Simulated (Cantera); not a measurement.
An adiabatic, constant-pressure homogeneous reactor starts with CH3OH : O2 : N2 : H2O = 1 : 0.625 : 2.35 : 0.76 (molar parts), at 1350 K and 170000 Pa. Integrator tolerance rtol = 1e-08.

Detailed kinetics in Cantera: GRI-Mech 3.0 (53 species, 325 reactions). GRI-Mech 3.0 was tuned for natural gas; its chemistry of methanol as a main component is partial and can be far from experiment.

Question: What does this change do: constant volume in place of constant pressure?

Answer: 
| quantity | before | after |
|---|---|---|
| time of steepest temperature rise | 0.406 ms | 0.386 ms |
| temperature at 0.400 s | 2210 K | 2466 K |
| equilibrium temperature | 2210 K | 2466 K |
| x(CH3OH) at 0.400 s | <1e-12 (gas-phase equilibrium <1e-12) | <1e-12 (gas-phase equilibrium <1e-12) |
| x(O2) at 0.400 s | 2.72e-6 (gas-phase equilibrium 2.72e-6) | 2.10e-5 (gas-phase equilibrium 2.10e-5) |
| x(H2O) at 0.400 s | 0.287 (gas-phase equilibrium 0.287) | 0.289 (gas-phase equilibrium 0.289) |
| x(H2O2) at 0.400 s | 2.16e-9 (gas-phase equilibrium 2.16e-9) | 1.74e-8 (gas-phase equilibrium 1.74e-8) |
| x(CH2O) at 0.400 s | 1.36e-8 (gas-phase equilibrium 1.36e-8) | 3.21e-8 (gas-phase equilibrium 3.21e-8) |

Question: What does this change do: initial temperature 1350 to 1725 K?

Answer: 
```
quantity                                                            before                                    after
---------------------------------  ---------------------------------------  ---------------------------------------
time of steepest temperature rise                                 0.406 ms                                  12.5 µs
temperature at 0.400 s                                              2210 K                                   2510 K
equilibrium temperature                                             2210 K                                   2510 K
x(CH3OH) at 0.400 s                  <1e-12 (gas-phase equilibrium <1e-12)    <1e-12 (gas-phase equilibrium <1e-12)
x(O2) at 0.400 s                   2.72e-6 (gas-phase equilibrium 2.72e-6)  7.70e-5 (gas-phase equilibrium 7.70e-5)
x(H2O) at 0.400 s                      0.287 (gas-phase equilibrium 0.287)      0.286 (gas-phase equilibrium 0.286)
x(H2O2) at 0.400 s                 2.16e-9 (gas-phase equilibrium 2.16e-9)  2.36e-8 (gas-phase equilibrium 2.36e-8)
x(CH2O) at 0.400 s                 1.36e-8 (gas-phase equilibrium 1.36e-8)  1.34e-8 (gas-phase equilibrium 1.34e-8)
```
